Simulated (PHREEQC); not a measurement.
Part of a PHREEQC output (ion-association model, wateq4f.dat) (species under 1e-09 mol/kgw left out):

```
Initial solution 1.

-----------------------------Solution composition------------------------------

	Elements           Molality       Moles

	Cl                5.600e-03   5.600e-03
	Ni                1.700e-01   1.700e-01
	S(6)              1.700e-01   1.700e-01

----------------------------Description of solution----------------------------

                                       pH  =   2.854      Charge balance
                                       pe  =   4.000
                        Activity of water  =   0.996
                 Ionic strength (mol/kgw)  =   3.370e-01
                       Mass of water (kg)  =   1.000e+00
                 Total alkalinity (eq/kg)  =  -5.600e-03
                       Temperature (°C)  =  25.00
                  Electrical balance (eq)  =  -2.456e-10
 Percent error, 100*(Cat-|An|)/(Cat+|An|)  =  -0.00
                               Iterations  =  14
                                  Total H  = 1.110180e+02
                                  Total O  = 5.618622e+01

----------------------------Distribution of species----------------------------

                                               Log       Log       Log    mole V
   Species          Molality    Activity  Molality  Activity     Gamma  cm³/mol

   H+              1.797e-03   1.398e-03    -2.745    -2.854    -0.109      0.00
   H2O             5.551e+01   9.956e-01     1.744    -0.002     0.000     18.07
Cl            5.600e-03
   Cl-             5.298e-03   3.562e-03    -2.276    -2.448    -0.173     (0)
   NiCl+           2.963e-04   2.168e-04    -3.528    -3.664    -0.136     (0)
   NiCl2           2.594e-06   2.803e-06    -5.586    -5.552     0.034     (0)
Ni            1.700e-01
   NiSO4           8.476e-02   9.160e-02    -1.072    -1.038     0.034     (0)
   Ni+2            8.461e-02   2.423e-02    -1.073    -1.616    -0.543     (0)
   Ni(SO4)2-2      3.330e-04   9.537e-05    -3.478    -4.021    -0.543     (0)
   NiCl+           2.963e-04   2.168e-04    -3.528    -3.664    -0.136     (0)
   NiCl2           2.594e-06   2.803e-06    -5.586    -5.552     0.034     (0)
   NiOH+           3.256e-09   2.382e-09    -8.487    -8.623    -0.136     (0)
S(6)          1.700e-01
   NiSO4           8.476e-02   9.160e-02    -1.072    -1.038     0.034     (0)
   SO4-2           8.077e-02   1.939e-02    -1.093    -1.712    -0.620     (0)
   HSO4-           3.803e-03   2.635e-03    -2.420    -2.579    -0.159     (0)
   Ni(SO4)2-2      3.330e-04   9.537e-05    -3.478    -4.021    -0.543     (0)

------------------------------Saturation indices-------------------------------

  Phase               SI** log IAP   log K(298 K,   1 atm)

  Bunsenite        -8.36      4.09   12.45  NiO
  H2(g)           -13.71    -16.86   -3.15  H2
  H2O(g)           -1.51     -0.00    1.51  H2O
  Morenosite       -0.98     -3.34   -2.36  NiSO4:7H2O
  Ni(OH)2          -6.71      4.09   10.80  Ni(OH)2
  Ni4(OH)6SO4     -23.06      8.94   32.00  Ni4(OH)6SO4
  O2(g)           -55.77    -58.67   -2.89  O2
  Retgersite       -1.30     -3.34   -2.04  NiSO4:6H2O

**For a gas, SI = log10(fugacity). Fugacity = pressure * phi / 1 atm.
  For ideal gases, phi = 1.
```

What share of the S does its main species hold, and what mean charge does dissolved S carry?

NiSO4 holds 50 % of the S; over all its species the charge per S is -0.98.

No solid was allowed to form. Rows of some solids may be left out of the saturation table. The pe isn't typed and stays at its default of 4, so the indices of metals, sulfur and redox gases mean little.
